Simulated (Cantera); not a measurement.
A freely propagating, adiabatic, planar premixed flame of 2.72 % C3H8, 17.2 % O2, 64.8 % N2, 15.2 % H2O, equivalence ratio 0.79, unburnt at 475 K and 1.20 bar; mixture-averaged transport, grid criteria slope 0.08 and curve 0.16, no radiation.

Cantera simulation using GRI-Mech 3.0 (53 species, 325 reactions); the numbers are that mechanism's predictions, not measurements. GRI-Mech 3.0 was tuned for natural gas; its chemistry of propane as a main component is partial and can be far from experiment. Burning velocities carry a grid error of a few per cent, more on coarse grids.

x: mole fraction of selected species; z is measured from the peak of heat release.

```json
[
 {"z (mm)": "-1.37", "T (K)": "475", "u (m/s)": "0.438", "x C3H8": "0.0272", "x O2": "0.172", "x H2O": "0.152", "x H2O2": "4.91e-8", "x HCO": "<1e-8", "x CH2O": "2.53e-7"},
 {"z (mm)": "-0.912", "T (K)": "478", "u (m/s)": "0.441", "x C3H8": "0.0272", "x O2": "0.172", "x H2O": "0.153", "x H2O2": "5.68e-7", "x HCO": "<1e-8", "x CH2O": "4.20e-6"},
 {"z (mm)": "-0.684", "T (K)": "488", "u (m/s)": "0.451", "x C3H8": "0.0271", "x O2": "0.171", "x H2O": "0.154", "x H2O2": "2.35e-6", "x HCO": "<1e-8", "x CH2O": "2.26e-5"},
 {"z (mm)": "-0.456", "T (K)": "543", "u (m/s)": "0.504", "x C3H8": "0.0267", "x O2": "0.166", "x H2O": "0.159", "x H2O2": "1.19e-5", "x HCO": "<1e-8", "x CH2O": "0.000176"},
 {"z (mm)": "-0.228", "T (K)": "842", "u (m/s)": "0.794", "x C3H8": "0.0205", "x O2": "0.138", "x H2O": "0.184", "x H2O2": "4.33e-5", "x HCO": "8.59e-8", "x CH2O": "0.00113"},
 {"z (mm)": "-0.114", "T (K)": "?", "u (m/s)": "1.11", "x C3H8": "?", "x O2": "?", "x H2O": "?", "x H2O2": "4.28e-5", "x HCO": "?", "x CH2O": "?"},
 {"z (mm)": "0", "T (K)": "1482", "u (m/s)": "1.44", "x C3H8": "0.000328", "x O2": "0.0700", "x H2O": "0.230", "x H2O2": "4.05e-6", "x HCO": "1.93e-5", "x CH2O": "0.000436"},
 {"z (mm)": "0.114", "T (K)": "1632", "u (m/s)": "1.58", "x C3H8": "2.37e-7", "x O2": "0.0515", "x H2O": "0.239", "x H2O2": "1.14e-6", "x HCO": "3.10e-6", "x CH2O": "3.14e-5"},
 {"z (mm)": "0.228", "T (K)": "1699", "u (m/s)": "1.63", "x C3H8": "<1e-8", "x O2": "0.0447", "x H2O": "0.242", "x H2O2": "9.22e-7", "x HCO": "1.55e-7", "x CH2O": "1.37e-6"},
 {"z (mm)": "0.456", "T (K)": "1776", "u (m/s)": "1.70", "x C3H8": "<1e-8", "x O2": "0.0397", "x H2O": "0.245", "x H2O2": "6.18e-7", "x HCO": "<1e-8", "x CH2O": "<1e-8"},
 {"z (mm)": "0.912", "T (K)": "1844", "u (m/s)": "1.76", "x C3H8": "<1e-8", "x O2": "0.0364", "x H2O": "0.249", "x H2O2": "3.66e-7", "x HCO": "<1e-8", "x CH2O": "<1e-8"},
 {"z (mm)": "1.82", "T (K)": "1887", "u (m/s)": "1.79", "x C3H8": "<1e-8", "x O2": "0.0348", "x H2O": "0.252", "x H2O2": "?", "x HCO": "<1e-8", "x CH2O": "<1e-8"},
 {"z (mm)": "3.65", "T (K)": "1906", "u (m/s)": "1.81", "x C3H8": "<1e-8", "x O2": "0.0342", "x H2O": "0.254", "x H2O2": "1.10e-7", "x HCO": "<1e-8", "x CH2O": "<1e-8"}
]
```

Q: Fill in the missing entries.

A: 
- -0.114, T (K): 1159
- -0.114, x C3H8: 0.00875
- -0.114, x O2: 0.106
- -0.114, x H2O: 0.207
- -0.114, x HCO: 3.41e-6
- -0.114, x CH2O: 0.00137
- 1.82, x H2O2: 2.00e-7
